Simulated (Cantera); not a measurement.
Standard-state values (1 bar) from the NASA 1993 polynomials, evaluated with Cantera. Values are per mole of reaction as written; species without (g) are pure solids or liquids, kept so even where they would boil at 1 bar.

6 Na + O₃(g) + 3 H₂O(g) ⇌ 6 NaOH(g)

```
T (K)  ΔH° (kJ)  ΔS° (J/K)  ΔG° (kJ)  log10 K
-----  --------  ---------  --------  -------
925      -633.8      187.1    -806.8    45.56
1025          ?          ?         ?        ?
1125     -638.8      182.2    -843.7    39.18
1225     -641.6      179.8    -861.8    36.75
1325          ?          ?         ?        ?
1425     -649.0      174.2    -897.3    32.89
1525     -653.8      171.0    -914.5    31.32
```

Problem. Some entries are withheld; supply them.

Solution. 
- 1025, ΔH° (kJ): -636.2
- 1025, ΔS° (J/K): 184.6
- 1025, ΔG° (kJ): -825.4
- 1025, log10 K: 42.06
- 1325, ΔH° (kJ): -645.0
- 1325, ΔS° (J/K): 177.1
- 1325, ΔG° (kJ): -879.7
- 1325, log10 K: 34.68
